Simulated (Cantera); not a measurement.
An isothermal, constant-pressure homogeneous reactor starts with 0.646 % CH₂O, 2.89 % O₂, 96.5 % N₂, equivalence ratio 0.22, at 1525 K and 0.500 bar.

Computed with Cantera and GRI-Mech 3.0 (53 species, 325 reactions).

x: mole fraction; the columns are a selection and need not sum to one.

| t (s) | x CH₂O | x O₂ | x CO₂ | x CH₄ | x H₂O₂ |
|---|---|---|---|---|---|
| 1.00e-5 | 0.00646 | 0.0289 | 1.05e-11 | <1e-12 | ___ |
| 2.82e-5 | 0.00645 | 0.0289 | 3.28e-10 | <1e-12 | ___ |
| 7.93e-5 | 0.00637 | 0.0289 | 2.03e-8 | 1.12e-11 | ___ |
| 0.000223 | 0.00486 | 0.0283 | 5.59e-6 | 1.45e-9 | ___ |
| 0.000629 | 2.68e-11 | 0.0247 | 0.000783 | 1.43e-10 | 5.61e-8 |
| 0.00177 | <1e-12 | 0.0226 | 0.00425 | <1e-12 | 5.62e-8 |
| 0.00499 | <1e-12 | 0.0223 | 0.00594 | <1e-12 | ___ |
| 0.0140 | <1e-12 | 0.0224 | 0.00636 | <1e-12 | ___ |
| 0.0395 | <1e-12 | 0.0224 | 0.00645 | <1e-12 | ___ |
| 0.111 | <1e-12 | 0.0225 | 0.00646 | <1e-12 | 6.80e-10 |
| 0.313 | <1e-12 | 0.0225 | 0.00646 | <1e-12 | 2.36e-10 |
| 0.883 | <1e-12 | 0.0225 | 0.00646 | <1e-12 | 1.66e-10 |
| 2.49 | <1e-12 | 0.0225 | 0.00646 | <1e-12 | 1.64e-10 |
| 7.00 | <1e-12 | 0.0225 | 0.00646 | <1e-12 | 1.64e-10 |

**Question.** Some entries are withheld; supply them.

**Answer.** 
- 1.00e-5, x H₂O₂: 5.47e-8
- 2.82e-5, x H₂O₂: 3.54e-7
- 7.93e-5, x H₂O₂: 2.24e-6
- 0.000223, x H₂O₂: 2.53e-5
- 0.00499, x H₂O₂: 3.71e-8
- 0.0140, x H₂O₂: 1.21e-8
- 0.0395, x H₂O₂: 2.80e-9
